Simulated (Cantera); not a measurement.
## Reactions in the system Cl-H-Li-N

Cantera with NASA thermochemical tables; ideal gases at 1 bar, condensed phases pure. Values are per mole of reaction as written; species without (g) are pure solids or liquids, kept so even where they would boil at 1 bar.

NH4Cl + Li ⇌ LiCl + H(g) + NH3(g)

```csv
T (K),ΔH° (kJ),ΔS° (J/K),ΔG° (kJ),log10 K,condensed phases
398,77.0,238.9,-18.1,2.37,"NH4Cl(s), Li(s), LiCl(s)"
448,75.9,236.2,-29.9,3.49,"NH4Cl(s), Li(s), LiCl(s)"
498,68.5,220.0,-41.1,4.31,"NH4Cl(s), Li(l), LiCl(s)"
548,68.2,219.5,-52.1,4.96,"NH4Cl(s), Li(l), LiCl(s)"
598,67.8,218.8,-63.0,5.51,"NH4Cl(s), Li(l), LiCl(s)"
648,67.3,217.9,-74.0,5.96,"NH4Cl(s), Li(l), LiCl(s)"
698,66.6,216.9,-84.8,6.35,"NH4Cl(s), Li(l), LiCl(s)"
748,65.8,215.8,-95.6,6.68,"NH4Cl(s), Li(l), LiCl(s)"
```
